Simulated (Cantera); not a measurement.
Adiabatic ignition

An adiabatic, constant-volume homogeneous reactor starts with C2H4 : O2 : N2 : H2 = 1 : 2 : 15.4 : 0.046 (molar parts), equivalence ratio 1.5, at 1775 K and 180000 Pa.

Detailed kinetics in Cantera: GRI-Mech 3.0 (53 species, 325 reactions). GRI-Mech 3.0 was tuned for natural gas; its chemistry of ethylene as a main component is partial and can be far from experiment.

```
t (s)     T (K)  P (bar)   x C2H4     x O2    x HCN     x CO     x HO2
--------  -----  -------  -------  -------  -------  -------  --------
3.00e-6    1774     1.80   0.0540    0.108   <1e-12  1.81e-5   1.20e-5
9.98e-6    2278     2.45  0.00317   0.0480  1.52e-5   0.0553  0.000119
3.32e-5    2805     3.06   <1e-12  0.00290  3.80e-9   0.0787   1.39e-6
0.000111   2894     3.14   <1e-12  0.00181  1.59e-8   0.0784   1.07e-6
0.000368   2906     3.15   <1e-12  0.00146  3.25e-8   0.0786   9.06e-7
0.00122    2902     3.15   <1e-12  0.00139  3.82e-8   0.0788   8.69e-7
0.00408    2902     3.15   <1e-12  0.00139  3.83e-8   0.0788   8.69e-7
0.0136     2902     3.15   <1e-12  0.00139  3.83e-8   0.0788   8.69e-7
0.0451     2902     3.15   <1e-12  0.00139  3.83e-8   0.0788   8.69e-7
0.150      2902     3.15   <1e-12  0.00139  3.83e-8   0.0788   8.69e-7
0.500      2902     3.15   <1e-12  0.00139  3.83e-8   0.0788   8.69e-7
```
x: mole fraction; the columns are a selection and need not sum to one.

The time of steepest temperature rise comes out as 10.5 µs and the temperature at 0.500 s is 2902 K. The equilibrium temperature is 2902 K and the x(C2H4) at 0.500 s is <1e-12 (gas-phase equilibrium <1e-12). The x(O2) at 0.500 s is 0.00139 (gas-phase equilibrium 0.00139) and the x(HCN) at 0.500 s comes out as 3.83e-8 (gas-phase equilibrium 3.83e-8).
